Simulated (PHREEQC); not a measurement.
PHREEQC input (ion-association model, phreeqc.dat):

```
SOLUTION 1
  temp 25
  units mol/kgw
  pH 7 charge
  Cl 0.0428
  Pb 0.0044
  Na 0.034
  N(5) 0.54
  Zn 0.27
END
```

Output (species under 1e-12 mol/kgw left out):

```
Initial solution 1.

-----------------------------Solution composition------------------------------

	Elements           Molality       Moles

	Cl                4.280e-02   4.280e-02
	N(5)              5.400e-01   5.400e-01
	Na                3.400e-02   3.400e-02
	Pb                4.400e-03   4.400e-03
	Zn                2.700e-01   2.700e-01

----------------------------Description of solution----------------------------

                                       pH  =   5.045      Charge balance
                                       pe  =   4.000
    Specific Conductance (µS/cm,  25°C)  = 40265
                        Density (g/cm³)  =   1.04026
                               Volume (L)  =   1.01354
                        Activity of water  =   0.985
                 Ionic strength (mol/kgw)  =   8.411e-01
                       Mass of water (kg)  =   1.000e+00
                 Total alkalinity (eq/kg)  =  -1.063e-14
                       Temperature (°C)  =  25.00
                  Electrical balance (eq)  =   2.843e-13
 Percent error, 100*(Cat-|An|)/(Cat+|An|)  =   0.00
                               Iterations  =   7
                                  Total H  = 1.110125e+02
                                  Total O  = 5.712623e+01

----------------------------Distribution of species----------------------------

                                               Log       Log       Log    mole V
   Species          Molality    Activity  Molality  Activity     Gamma  cm³/mol

   H+              1.204e-05   9.006e-06    -4.919    -5.045    -0.126      0.00
   OH-             1.870e-09   1.107e-09    -8.728    -8.956    -0.228     -2.36
   H2O             5.551e+01   9.850e-01     1.744    -0.007     0.000     18.07
Cl            4.280e-02
   Cl-             3.731e-02   2.305e-02    -1.428    -1.637    -0.209     18.87
   ZnCl+           4.806e-03   2.949e-03    -2.318    -2.530    -0.212    -16.52
   PbCl+           5.262e-04   4.035e-04    -3.279    -3.394    -0.115      8.23
   ZnCl2           5.865e-05   7.118e-05    -4.232    -4.148     0.084    102.03
   PbCl2           1.215e-05   1.474e-05    -4.916    -4.831     0.084     34.97
   ZnOHCl          3.269e-06   3.968e-06    -5.486    -5.401     0.084     (0)
   ZnCl3-          3.001e-06   1.841e-06    -5.523    -5.735    -0.212     11.29
   PbCl3-          3.521e-07   2.700e-07    -6.453    -6.569    -0.115     66.79
   ZnCl4-2         1.187e-07   2.127e-08    -6.926    -7.672    -0.747    151.23
   PbCl4-2         8.614e-09   2.979e-09    -8.065    -8.526    -0.461    104.69
N(5)          5.400e-01
   NO3-            5.374e-01   3.052e-01    -0.270    -0.515    -0.246     30.40
   PbNO3+          2.588e-03   1.985e-03    -2.587    -2.702    -0.115     (0)
Na            3.400e-02
   Na+             3.400e-02   2.458e-02    -1.469    -1.609    -0.141     -0.40
Pb            4.400e-03
   PbNO3+          2.588e-03   1.985e-03    -2.587    -2.702    -0.115     (0)
   Pb+2            1.271e-03   4.397e-04    -2.896    -3.357    -0.461    -14.19
   PbCl+           5.262e-04   4.035e-04    -3.279    -3.394    -0.115      8.23
   PbCl2           1.215e-05   1.474e-05    -4.916    -4.831     0.084     34.97
   PbOH+           1.223e-06   9.376e-07    -5.913    -6.028    -0.115     (0)
   PbCl3-          3.521e-07   2.700e-07    -6.453    -6.569    -0.115     66.79
   Pb2OH+3         1.006e-07   9.229e-09    -6.997    -8.035    -1.038     (0)
   PbCl4-2         8.614e-09   2.979e-09    -8.065    -8.526    -0.461    104.69
   Pb(OH)2         3.287e-11   3.990e-11   -10.483   -10.399     0.084     (0)
Zn            2.700e-01
   Zn+2            2.651e-01   4.753e-02    -0.577    -1.323    -0.747    -24.02
   ZnCl+           4.806e-03   2.949e-03    -2.318    -2.530    -0.212    -16.52
   ZnCl2           5.865e-05   7.118e-05    -4.232    -4.148     0.084    102.03
   ZnOH+           7.432e-06   5.699e-06    -5.129    -5.244    -0.115     (0)
   ZnOHCl          3.269e-06   3.968e-06    -5.486    -5.401     0.084     (0)
   ZnCl3-          3.001e-06   1.841e-06    -5.523    -5.735    -0.212     11.29
   ZnCl4-2         1.187e-07   2.127e-08    -6.926    -7.672    -0.747    151.23
   Zn(OH)2         5.897e-09   7.157e-09    -8.229    -8.145     0.084     (0)

------------------------------Saturation indices-------------------------------

  Phase               SI** log IAP   log K(298 K,   1 atm)

  H2(g)           -18.14    -21.24   -3.10  H2
  H2O(g)           -1.51     -0.01    1.50  H2O
  Halite           -4.82     -3.25    1.57  NaCl
  O2(g)           -47.02    -49.91   -2.89  O2
  Pb(OH)2          -1.43      6.72    8.15  Pb(OH)2
  Zn(OH)2(e)       -2.75      8.75   11.50  Zn(OH)2

**For a gas, SI = log10(fugacity). Fugacity = pressure * phi / 1 atm.
  For ideal gases, phi = 1.
```

Precipitation was switched off in this run. Caution: at this ionic strength the ion-association model is outside its range; a Pitzer model would be the better tool where its parameters exist. Rows of some solids may be left out of the saturation table. The pe isn't typed and stays at its default of 4, so the indices of metals, sulfur and redox gases mean little.
